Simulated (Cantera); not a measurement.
# Ignition delay

Mixture: 6.90 % C2H4, 17.2 % O2, 75.9 % N2, equivalence ratio 1.2, at 1.01 bar, adiabatic and at constant pressure. Ignition delay is the time to a rise of 400 K.

Detailed kinetics in Cantera: GRI-Mech 3.0 (53 species, 325 reactions). GRI-Mech 3.0 was tuned for natural gas; its chemistry of ethylene as a main component is partial and can be far from experiment. Where the delays flatten at high temperature, the 400 K rule measures the pace of heat release, not the induction time.

| T0 (K) | delay (ms) |
|---|---|
| 1125 | 3.82 |
| 1175 | 0.915 |
| 1225 | 0.290 |
| 1275 | 0.143 |
| 1325 | 0.0893 |
| 1375 | 0.0628 |
| 1425 | 0.0472 |
| 1475 | 0.0370 |
| 1525 | 0.0299 |
| 1575 | 0.0248 |

The apparent activation energy between 1475 and 1575 K is 78 kJ/mol.
